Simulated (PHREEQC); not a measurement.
PHREEQC input (ion-association model, phreeqc.dat):

```
SOLUTION 1
  temp 32
  units mol/kgw
  pH 7 charge
  S(6) 0.0011
  Na 0.0371
  C(4) 0.018
  Cl 0.00049
  K 0.00049
END
```

Output (species under 1e-12 mol/kgw left out):

```
Initial solution 1.

-----------------------------Solution composition------------------------------

	Elements           Molality       Moles

	C(4)              1.800e-02   1.800e-02
	Cl                4.900e-04   4.900e-04
	K                 4.900e-04   4.900e-04
	Na                3.710e-02   3.710e-02
	S(6)              1.100e-03   1.100e-03

----------------------------Description of solution----------------------------

                                       pH  =  10.738      Charge balance
                                       pe  =   4.000
    Specific Conductance (µS/cm,  32°C)  = 3725
                        Density (g/cm³)  =   0.99710
                               Volume (L)  =   1.00501
                        Activity of water  =   0.999
                 Ionic strength (mol/kgw)  =   4.508e-02
                       Mass of water (kg)  =   1.000e+00
                 Total alkalinity (eq/kg)  =   3.490e-02
                       Total CO2 (mol/kg)  =   1.800e-02
                       Temperature (°C)  =  32.00
                  Electrical balance (eq)  =  -5.844e-11
 Percent error, 100*(Cat-|An|)/(Cat+|An|)  =  -0.00
                               Iterations  =   8
                                  Total H  = 1.110158e+02
                                  Total O  = 5.556575e+01

----------------------------Distribution of species----------------------------

                                               Log       Log       Log    mole V
   Species          Molality    Activity  Molality  Activity     Gamma  cm³/mol

   OH-             1.135e-03   9.269e-04    -2.945    -3.033    -0.088     -3.67
   H+              2.133e-11   1.827e-11   -10.671   -10.738    -0.067      0.00
   H2O             5.551e+01   9.991e-01     1.744    -0.000     0.000     18.11
C(4)          1.800e-02
   CO3-2           1.117e-02   5.369e-03    -1.952    -2.270    -0.318     -4.19
   NaCO3-          4.593e-03   3.790e-03    -2.338    -2.421    -0.083     -0.12
   HCO3-           2.209e-03   1.839e-03    -2.656    -2.735    -0.080     25.39
   NaHCO3          2.644e-05   2.671e-05    -4.578    -4.573     0.005      1.80
   CO2             6.957e-08   7.030e-08    -7.158    -7.153     0.005     34.77
Cl            4.900e-04
   Cl-             4.900e-04   4.014e-04    -3.310    -3.396    -0.087     18.40
K             4.900e-04
   K+              4.882e-04   3.992e-04    -3.311    -3.399    -0.087      9.37
   KSO4-           1.820e-06   1.515e-06    -5.740    -5.819    -0.080     34.42
Na            3.710e-02
   Na+             3.240e-02   2.685e-02    -1.489    -1.571    -0.082     -0.90
   NaCO3-          4.593e-03   3.790e-03    -2.338    -2.421    -0.083     -0.12
   NaSO4-          8.093e-05   6.738e-05    -4.092    -4.171    -0.080     15.11
   NaHCO3          2.644e-05   2.671e-05    -4.578    -4.573     0.005      1.80
S(6)          1.100e-03
   SO4-2           1.017e-03   4.795e-04    -2.993    -3.319    -0.327     15.97
   NaSO4-          8.093e-05   6.738e-05    -4.092    -4.171    -0.080     15.11
   KSO4-           1.820e-06   1.515e-06    -5.740    -5.819    -0.080     34.42
   HSO4-           1.207e-12   9.963e-13   -11.918   -12.002    -0.083     40.86

------------------------------Saturation indices-------------------------------

  Phase               SI** log IAP   log K(305 K,   1 atm)

  CO2(g)           -5.61     -7.15   -1.55  CO2
  H2(g)           -29.54    -32.66   -3.12  H2
  H2O(g)           -1.33     -0.00    1.33  H2O
  Halite           -6.54     -4.97    1.58  NaCl
  O2(g)           -21.92    -24.86   -2.94  O2
  Sylvite          -7.73     -6.80    0.93  KCl

**For a gas, SI = log10(fugacity). Fugacity = pressure * phi / 1 atm.
  For ideal gases, phi = 1.
```

This is a speciation only: nothing precipitates in the calculation. Rows of some solids may be left out of the saturation table. The pe isn't typed and stays at its default of 4, so the indices of metals, sulfur and redox gases mean little. Solids whose constants lack an enthalpy keep their 25 °C log K in the table.
